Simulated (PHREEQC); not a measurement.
A solution holds 3.2 mmol/kgw Fe(NO3)3 and 12 mmol/kgw Ba(OH)2, at 25 °C. Closed to the air; pH follows from the charge balance.

Computed with PHREEQC (ion-association model, phreeqc.dat).

### Question
Give the saturation index SI = log(IAP/K) of Goethite (FeOOH), Fe(OH)3(a) (Fe(OH)3), Hematite (Fe2O3), before anything precipitates. Which could form?

### Answer
Goethite +8.08; Fe(OH)3(a) +2.18; Hematite +18.16. Supersaturated: Goethite, Fe(OH)3(a), Hematite. (pH 11.96.)
